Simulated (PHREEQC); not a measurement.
Model water analysis in mg/L, 20 °C, pH 5.96, pe 12.2:

| constituent | mg/L |
|---|---|
| Na | 4.08 |
| K | 0.0415 |
| Ca | 8.75 |
| Mg | 1.92 |
| Cl | 19 |
| S(6) as SO4 | 2.33 |
| Alkalinity as HCO3 | 11.7 |
| Ba | 0.955 |
| Zn | 0.337 |
| Li | 0.0873 |
| N(5) as NO3 | 0.0109 |
| F | 0.0715 |

Valence states are taken as typed.

The numbers come from PHREEQC with the ion-association model, wateq4f.dat.

Each row changes one thing in this solution. This is a speciation only: nothing precipitates in the calculation.

```tsv
case	CO2 (mol/kgw)	HCO3- (mol/kgw)	SO4-2 (mol/kgw)	CaSO4 (mol/kgw)	CaHCO3+ (mol/kgw)	MgSO4 (mol/kgw)	SI of Barite (BaSO4)	SI of ZnCO3:H2O (ZnCO3:H2O)
as made	0.000489	0.000192	2.32e-5	7.12e-7	4.22e-7	2.79e-7	+0.13	-3.25
all concentrations times 4 at the same typed pH	0.00187	0.000758	8.49e-5	7.93e-6	?	3.11e-6	+1.17	?
pH from 5.96 to 5.5 at the same alkalinity	0.00143	0.000194	2.32e-5	7.12e-7	4.27e-7	2.78e-7	+0.13	-3.71
Ca from 8.75 to 17.5 mg/L	0.000485	0.000192	2.26e-5	1.32e-6	8.22e-7	2.59e-7	+0.09	-3.26
```

Problem. What belongs in the gaps?

Solution. 
- all concentrations times 4 at the same typed pH, CaHCO3+ (mol/kgw): 5.78e-6
- all concentrations times 4 at the same typed pH, SI of ZnCO3:H2O (ZnCO3:H2O): -2.15

Some of these states are supersaturated (in Barite, for instance).
